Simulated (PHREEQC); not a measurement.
PHREEQC input (ion-association model, phreeqc.dat):

```
SOLUTION 1
  temp 25
  units mmol/kgw
  pH 7 charge
  F 31.61
  N(-3) 0.61
END
```

Output (species under 1e-12 mol/kgw left out):

```
Initial solution 1.

-----------------------------Solution composition------------------------------

	Elements           Molality       Moles

	F                 3.161e-02   3.161e-02
	N(-3)             6.100e-04   6.100e-04

----------------------------Description of solution----------------------------

                                       pH  =   2.385      Charge balance
                                       pe  =   4.000
    Specific Conductance (µS/cm,  25°C)  = 1746
                        Density (g/cm³)  =   0.99734
                               Volume (L)  =   1.00331
                        Activity of water  =   0.999
                 Ionic strength (mol/kgw)  =   5.027e-03
                       Mass of water (kg)  =   1.000e+00
                 Total alkalinity (eq/kg)  =  -3.100e-02
                       Temperature (°C)  =  25.00
                  Electrical balance (eq)  =  -1.757e-15
 Percent error, 100*(Cat-|An|)/(Cat+|An|)  =  -0.00
                               Iterations  =   8
                                  Total H  = 1.110459e+02
                                  Total O  = 5.550622e+01

----------------------------Distribution of species----------------------------

                                               Log       Log       Log    mole V
   Species          Molality    Activity  Molality  Activity     Gamma  cm³/mol

   H+              4.417e-03   4.123e-03    -2.355    -2.385    -0.030      0.00
   OH-             2.650e-12   2.453e-12   -11.577   -11.610    -0.033     -4.07
   H2O             5.551e+01   9.994e-01     1.744    -0.000     0.000     18.07
F             3.161e-02
   HF              2.613e-02   2.616e-02    -1.583    -1.582     0.001     12.50
   F-              4.569e-03   4.230e-03    -2.340    -2.374    -0.033     -1.28
   HF2-            4.580e-04   4.245e-04    -3.339    -3.372    -0.033     22.10
N(-3)         6.100e-04
   NH4+            6.100e-04   5.638e-04    -3.215    -3.249    -0.034     18.00
   NH3             7.785e-11   7.794e-11   -10.109   -10.108     0.001     24.42

------------------------------Saturation indices-------------------------------

  Phase               SI** log IAP   log K(298 K,   1 atm)

  H2(g)           -12.82    -15.92   -3.10  H2
  H2O(g)           -1.50     -0.00    1.50  H2O
  NH3(g)          -11.90    -10.11    1.80  NH3
  O2(g)           -57.65    -60.54   -2.89  O2

**For a gas, SI = log10(fugacity). Fugacity = pressure * phi / 1 atm.
  For ideal gases, phi = 1.
```

No solid was allowed to form. Rows of some solids may be left out of the saturation table. The pe isn't typed and stays at its default of 4, so the indices of metals, sulfur and redox gases mean little. The printed conductance leaves out ions that have no diffusion coefficient in the database.
